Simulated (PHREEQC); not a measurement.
## Acid mine or pickling water

Model water analysis in mg/kgw, 20 °C, pH 3.08, pe 8.5: Na 358; K 0.017; Ca 34; Mg 106; Cl 108; S(6) as SO4 1210; Mn(2) 4.76; Ba 2.41.

Na is adjusted to close the charge balance.
Valence states are taken as typed.

Computed with PHREEQC (ion-association model, wateq4f.dat).

Precipitation was switched off in this run.

**Question.** Predict the ionic strength.

**Answer.** ionic strength 0.0372 mol/kgw.

**Question.** In which forms is Na present?

**Answer.** Na+ 98 %, NaSO4- 2.4 % of the Na.

The solution is supersaturated, for example in Barite, so a real one may precipitate; this is no full list.
